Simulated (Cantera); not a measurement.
Input (Python, Cantera):

```python
import numpy as np
import cantera as ct

gas = ct.Solution("gri30.yaml")
gas.TPX = 1125, 150000, {'C2H4': 1, 'O2': 7.5, 'N2': 28.2}
reactor = ct.IdealGasConstPressureReactor(gas, energy="on", clone=False)
net = ct.ReactorNet([reactor])
net.rtol, net.atol = 1e-08, 1e-16
show = ['C2H4', 'O2', 'CH4', 'OH', 'C2H6']
times = np.geomspace(3e-06, 2, 14)

steps = ct.SolutionArray(gas, extra=["t"])
rows = []
print(f"{'t/s':>10s}{'T/K':>9s}{'P/Pa':>11s}" + "".join(f"{s:>11s}" for s in show))
for t in times:
    while net.time < t:
        t_next = net.step()
        steps.append(gas.state, t=t_next)
    rows.append([np.interp(t, steps.t, y) for y in (steps.T, steps.P, *steps(*show).X.T)])
    print(f"{t:10.3e}{rows[-1][0]:9.1f}{rows[-1][1]:11.4g}" + "".join(f"{x:11.3e}" for x in rows[-1][2:]))
rate = np.gradient(steps.T, steps.t)
print("integrator steps:", len(steps.t))
if steps.T.max() > steps.T[0] + 200:
    print(f"time of steepest temperature rise: {steps.t[rate.argmax()]:.4e} s")
gas.TPX = 1125, 150000, {'C2H4': 1, 'O2': 7.5, 'N2': 28.2}
gas.equilibrate("HP")
print(f"equilibrium (HP): T = {gas.T:.1f} K  " + "  ".join(f"{s} {gas[s].X[0]:.3e}" for s in show))
```

It prints:

```
       t/s      T/K       P/Pa       C2H4         O2        CH4         OH       C2H6
 3.000e-06   1125.0    1.5e+05  2.725e-02  2.044e-01  2.671e-17  5.269e-15  7.033e-26
 8.416e-06   1125.0    1.5e+05  2.725e-02  2.044e-01  4.141e-16  1.656e-14  2.332e-24
 2.361e-05   1125.0    1.5e+05  2.725e-02  2.044e-01  6.384e-15  3.547e-14  1.026e-22
 6.624e-05   1125.0    1.5e+05  2.725e-02  2.044e-01  8.818e-14  5.997e-14  5.376e-21
 1.858e-04   1125.0    1.5e+05  2.725e-02  2.044e-01  1.120e-12  1.385e-13  2.955e-19
 5.213e-04   1125.0    1.5e+05  2.725e-02  2.044e-01  2.159e-11  9.937e-13  4.702e-17
 1.462e-03   1125.0    1.5e+05  2.725e-02  2.044e-01  4.891e-09  1.830e-10  1.817e-12
 4.103e-03   2080.6    1.5e+05 -6.172e-31  1.221e-01  3.213e-19  1.796e-03  1.313e-32
 1.151e-02   2081.2    1.5e+05  7.393e-35  1.221e-01  7.090e-23  1.735e-03  2.174e-40
 3.229e-02   2080.9    1.5e+05  7.315e-35  1.220e-01  7.048e-23  1.733e-03  1.697e-42
 9.058e-02   2080.1    1.5e+05  7.103e-35  1.218e-01  6.936e-23  1.726e-03  1.860e-42
 2.541e-01   2078.0    1.5e+05  6.578e-35  1.213e-01  6.650e-23  1.707e-03  1.745e-42
 7.129e-01   2073.3    1.5e+05  5.565e-35  1.203e-01  6.066e-23  1.668e-03  1.468e-42
 2.000e+00   2067.9    1.5e+05  4.569e-35  1.191e-01  5.439e-23  1.624e-03  1.198e-42
integrator steps: 1833
time of steepest temperature rise: 2.4418e-03 s
equilibrium (HP): T = 2066.4 K  C2H4 5.723e-35  O2 1.187e-01  CH4 8.433e-23  OH 1.612e-03  C2H6 1.983e-42
```

Detailed kinetics in Cantera: GRI-Mech 3.0 (53 species, 325 reactions). GRI-Mech 3.0 was tuned for natural gas; its chemistry of ethylene as a main component is partial and can be far from experiment.
